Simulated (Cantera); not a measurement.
What does this Cantera script print?

```python
import numpy as np
import cantera as ct

gas_names = """
    O2 CO
""".split()
cond_names = """
    Ti(b) TiC(s) TiO(b) TiO2(ru) Ti2O3(b) Ti3O5(b) Ti4O7(s)
""".split()


# ... load() reads the species with a 1 bar reference pressure and builds the phases ...
species = {s.name: s for s in load("nasa_gas.yaml", gas_names) + load("nasa_condensed.yaml", cond_names)}
T = 1425
g = {n: (s.thermo.h(T) - T * s.thermo.s(T)) / (ct.gas_constant * T * np.log(10)) for n, s in species.items()}
valid = cond_names  # the entries whose range holds T


def stable(la, lb):
    # potentials (over RT ln 10) of the two non-metals from log10 p(O2) and log10 p(CO) in bar
    mu = {}
    mu["O"] = (g["O2"] + la) / 2
    mu["C"] = (g["CO"] + lb - 1 * mu["O"]) / 1
    cost = {}
    for n in valid:
        c = species[n].composition
        cost[n] = (g[n] - sum(c.get(e, 0) * m for e, m in mu.items())) / c["Ti"]
    return min(cost, key=cost.get)


results = []
for lb in [1, -0.5, -2, -3.5, -5, -6.5, -8, -9.5, -11]:
    row = [stable(la, lb) for la in [-28, -26.5, -24.9, -23.4, -21.9, -20.4, -18.8, -17.3, -15.8, -14.3, -12.7, -11.2, -9.7, -8.2, -6.6, -5.1, -3.6, -2.1, -0.5, 1]]
    results.append(row)
    print(f"{lb:6.1f}  " + " ".join(f"{valid.index(n):x}" for n in row))
print("key: " + ", ".join(f"{i:x} {n}" for i, n in enumerate(valid)))
```

Output:

```
   1.0  1 1 1 1 1 1 1 6 3 3 3 3 3 3 3 3 3 3 3 3
  -0.5  1 1 1 1 1 1 5 6 3 3 3 3 3 3 3 3 3 3 3 3
  -2.0  1 1 1 1 1 1 5 6 3 3 3 3 3 3 3 3 3 3 3 3
  -3.5  1 1 1 1 1 4 5 6 3 3 3 3 3 3 3 3 3 3 3 3
  -5.0  1 1 1 1 4 4 5 6 3 3 3 3 3 3 3 3 3 3 3 3
  -6.5  1 1 1 2 4 4 5 6 3 3 3 3 3 3 3 3 3 3 3 3
  -8.0  1 1 2 2 4 4 5 6 3 3 3 3 3 3 3 3 3 3 3 3
  -9.5  1 2 2 2 4 4 5 6 3 3 3 3 3 3 3 3 3 3 3 3
 -11.0  2 2 2 2 4 4 5 6 3 3 3 3 3 3 3 3 3 3 3 3
key: 0 Ti(b), 1 TiC(s), 2 TiO(b), 3 TiO2(ru), 4 Ti2O3(b), 5 Ti3O5(b), 6 Ti4O7(s)
```

Cantera with NASA thermochemical tables; ideal gases at 1 bar, condensed phases pure. TiC, TiO: taken at fixed stoichiometry. Not in the tables: Magnéli phases beyond Ti4O7, TiC-TiO solid solutions. Part of the grid cannot be reached: there another gas would pass 10 bar, or a non-metal would condense.
